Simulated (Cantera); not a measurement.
Predominance diagram of Cr at 652 °C against the partial pressures of O2 and N2 (log10, bar). Cantera with NASA thermochemical tables; ideal gases at 1 bar, condensed phases pure. Candidates: Cr(s), CrN(s), Cr2N(s), Cr2O3(s). Only these pure phases compete in this equilibrium. 

```
log p(N2) \ log p(O2)
        columns: -35, -32.7, -30.3, -28, -25.7, -23.3, -21, -18.7, -16.3, -14, -11.7, -9.3, -7, -4.7, -2.3, 0
      1  A A A B B B B B B B B B B B B B
   -1.3  A A B B B B B B B B B B B B B B
   -3.6  A A B B B B B B B B B B B B B B
   -5.9  C B B B B B B B B B B B B B B B
   -8.2  D B B B B B B B B B B B B B B B
  -10.5  D B B B B B B B B B B B B B B B
  -12.8  D B B B B B B B B B B B B B B B
  -15.1  D B B B B B B B B B B B B B B B
  -17.4  D B B B B B B B B B B B B B B B
  -19.7  D B B B B B B B B B B B B B B B
    -22  D B B B B B B B B B B B B B B B
```

A: CrN(s); B: Cr2O3(s); C: Cr2N(s); D: Cr(s).
